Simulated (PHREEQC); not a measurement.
Part of a PHREEQC output (ion-association model, wateq4f.dat) (species under 1e-09 mol/kgw left out):

```
Initial solution 1.

-----------------------------Solution composition------------------------------

	Elements           Molality       Moles

	Al                5.100e-04   5.100e-04
	Cl                1.660e-03   1.660e-03
	Cu(2)             6.500e-05   6.500e-05
	F                 1.500e-03   1.500e-03

----------------------------Description of solution----------------------------

                                       pH  =   2.889      Charge balance
                                       pe  =   4.000
                        Activity of water  =   1.000
                 Ionic strength (mol/kgw)  =   1.822e-03
                       Mass of water (kg)  =   1.000e+00
                 Total alkalinity (eq/kg)  =  -1.500e-03
                       Temperature (°C)  =  25.00
                  Electrical balance (eq)  =   2.442e-16
 Percent error, 100*(Cat-|An|)/(Cat+|An|)  =   0.00
                               Iterations  =  11
                                  Total H  = 1.110139e+02
                                  Total O  = 5.550622e+01

----------------------------Distribution of species----------------------------

                                               Log       Log       Log    mole V
   Species          Molality    Activity  Molality  Activity     Gamma  cm³/mol

   H+              1.349e-03   1.290e-03    -2.870    -2.889    -0.019      0.00
   H2O             5.551e+01   9.999e-01     1.744    -0.000     0.000     18.07
Al            5.100e-04
   AlF2+           2.555e-04   2.439e-04    -3.593    -3.613    -0.020     (0)
   AlF3            2.392e-04   2.393e-04    -3.621    -3.621     0.000     (0)
   AlF4-           7.783e-06   7.424e-06    -5.109    -5.129    -0.020     (0)
   AlF+2           7.522e-06   6.243e-06    -5.124    -5.205    -0.081     (0)
   Al+3            1.196e-08   8.011e-09    -7.922    -8.096    -0.174     (0)
Cl            1.660e-03
   Cl-             1.660e-03   1.582e-03    -2.780    -2.801    -0.021     (0)
   CuCl+           2.401e-07   2.290e-07    -6.620    -6.640    -0.021     (0)
Cu(2)         6.500e-05
   Cu+2            6.468e-05   5.376e-05    -4.189    -4.270    -0.080     (0)
   CuCl+           2.401e-07   2.290e-07    -6.620    -6.640    -0.021     (0)
   CuF+            7.995e-08   7.624e-08    -7.097    -7.118    -0.021     (0)
F             1.500e-03
   AlF2+           2.555e-04   2.439e-04    -3.593    -3.613    -0.020     (0)
   AlF3            2.392e-04   2.393e-04    -3.621    -3.621     0.000     (0)
   HF              1.508e-04   1.508e-04    -3.822    -3.822     0.000     (0)
   F-              8.175e-05   7.794e-05    -4.088    -4.108    -0.021     (0)
   AlF4-           7.783e-06   7.424e-06    -5.109    -5.129    -0.020     (0)
   AlF+2           7.522e-06   6.243e-06    -5.124    -5.205    -0.081     (0)
   CuF+            7.995e-08   7.624e-08    -7.097    -7.118    -0.021     (0)
   H2F2            5.925e-08   5.928e-08    -7.227    -7.227     0.000     (0)
   HF2-            4.731e-08   4.510e-08    -7.325    -7.346    -0.021     (0)

------------------------------Saturation indices-------------------------------

  Phase               SI** log IAP   log K(298 K,   1 atm)

  Al(OH)3(a)      -10.23      0.57   10.80  Al(OH)3
  Atacamite       -10.01     -2.67    7.34  Cu2(OH)3Cl
  Boehmite         -8.01      0.57    8.58  AlOOH
  Cu(OH)2          -7.13      1.51    8.64  Cu(OH)2
  CuF2            -11.87    -12.49   -0.62  CuF2
  CuF2:2H2O        -7.94    -12.49   -4.55  CuF2:2H2O
  Diaspore         -6.31      0.57    6.88  AlOOH
  Gibbsite         -7.54      0.57    8.11  Al(OH)3
  H2(g)           -13.78    -16.93   -3.15  H2
  H2O(g)           -1.51     -0.00    1.51  H2O
  Melanothallite  -13.60     -9.87    3.73  CuCl2
  O2(g)           -55.63    -58.52   -2.89  O2
  Tenorite         -6.11      1.51    7.62  CuO

**For a gas, SI = log10(fugacity). Fugacity = pressure * phi / 1 atm.
  For ideal gases, phi = 1.
```

Q: What share of the Al does its main species hold, and what mean charge does dissolved Al carry?

A: AlF2+ holds 50 % of the Al; over all its species the charge per Al is 0.52.

This is a speciation only: nothing precipitates in the calculation. Fluoro complexes past AlF4- and FeF3 are missing from the database. Rows of some solids may be left out of the saturation table. The pe isn't typed and stays at its default of 4, so the indices of metals, sulfur and redox gases mean little.
